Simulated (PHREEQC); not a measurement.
Part of a PHREEQC output (Pitzer model, pitzer.dat) (species under 1e-09 mol/kgw left out):

```
Initial solution 1.

-----------------------------Solution composition------------------------------

	Elements           Molality       Moles

	C(4)              2.700e-01   2.700e-01
	K                 1.580e-01   1.580e-01
	Na                5.400e-01   5.400e-01
	S(6)              7.900e-02   7.900e-02
	Si                1.000e-03   1.000e-03

----------------------------Description of solution----------------------------

                                       pH  =  10.797      Charge balance
                                       pe  =   4.000
    Specific Conductance (µS/cm,  65°C)  = 89309
                        Density (g/cm³)  =   1.01801
                               Volume (L)  =   1.02425
                        Activity of water  =   0.986
                 Ionic strength (mol/kgw)  =   1.034e+00
                       Mass of water (kg)  =   1.000e+00
                 Total alkalinity (eq/kg)  =   5.400e-01
                       Total CO2 (mol/kg)  =   2.700e-01
                       Temperature (°C)  =  65.00
                  Electrical balance (eq)  =  -1.268e-12
 Percent error, 100*(Cat-|An|)/(Cat+|An|)  =  -0.00
                               Iterations  =  18
                         Gamma iterations  =   4
                      Osmotic coefficient  =   0.75720
                         Density of water  =   0.98054
                                  Total H  = 1.110403e+02
                                  Total O  = 5.664814e+01

----------------------------Distribution of species----------------------------

                                                    MacInnes  MacInnes
                                MacInnes       Log       Log       Log    mole V
   Species          Molality    Activity  Molality  Activity     Gamma  cm³/mol

   OH-             1.193e-02   7.758e-03    -1.923    -2.110    -0.187     -1.59
   H2O             5.551e+01   9.856e-01     1.744    -0.006     0.000     18.37
C(4)          2.700e-01
   CO3-2           2.569e-01   3.081e-02    -0.590    -1.511    -0.921      1.36
   HCO3-           1.314e-02   6.862e-03    -1.882    -2.164    -0.282     28.28
   CO2             1.913e-07   2.154e-07    -6.718    -6.667     0.052     36.47
K             1.580e-01
   K+              1.580e-01   8.879e-02    -0.801    -1.052    -0.250     10.66
Na            5.400e-01
   Na+             5.400e-01   2.897e-01    -0.268    -0.538    -0.270      0.78
S(6)          7.900e-02
   SO4-2           7.900e-02   7.610e-03    -1.102    -2.119    -1.016     19.96
Si            1.000e-03
   H3SiO4-         7.645e-04   3.610e-04    -3.117    -3.442    -0.326     29.20
   H2SiO4-2        2.229e-04   1.204e-05    -3.652    -4.920    -1.268     (0)
   H4SiO4          1.261e-05   1.313e-05    -4.899    -4.882     0.018     49.88

------------------------------Saturation indices-------------------------------

  Phase               SI** log IAP   log K(338 K,   1 atm)

  Arcanite         -2.68     -4.22   -1.54  K2SO4
  Burkeite         -8.21     -8.98   -0.77  Na6CO3(SO4)2
  Chalcedony       -1.73     -4.87   -3.14  SiO2
  CO2(g)           -4.85     -6.67   -1.82  CO2
  Glaserite        -4.65     -7.93   -3.28  NaK3(SO4)2
  H2O(g)           -0.62     -0.01    0.61  H2O
  Kalicinite       -3.42    -13.36   -9.94  KHCO3
  Mirabilite       -3.24     -3.26   -0.02  Na2SO4:10H2O
  Misenite        -77.22    -88.02  -10.81  K8H6(SO4)7
  Nahcolite        -2.10    -12.85  -10.74  NaHCO3
  Natron           -1.83     -2.65   -0.82  Na2CO3:10H2O
  Quartz           -1.41     -4.87   -3.46  SiO2
  SiO2(a)          -2.50     -4.87   -2.37  SiO2
  Thenardite       -2.69     -3.19   -0.50  Na2SO4
  Trona            -4.06    -15.45  -11.38  Na3H(CO3)2:2H2O

**For a gas, SI = log10(fugacity). Fugacity = pressure * phi / 1 atm.
  For ideal gases, phi = 1.
```

**Question.** What share of the C does its main species hold, and what mean charge does dissolved C carry?

**Answer.** CO3-2 holds 95 % of the C; over all its species the charge per C is -1.95.

Precipitation was switched off in this run. Complexes and solids missing from the database can't appear. In brines, pH and single-ion activities rest on the MacInnes convention. Constants without temperature data keep their 25 °C values here. Rows of some solids may be left out of the saturation table. The pe isn't typed and stays at its default of 4, so the indices of metals, sulfur and redox gases mean little. Solids whose constants lack an enthalpy keep their 25 °C log K in the table.
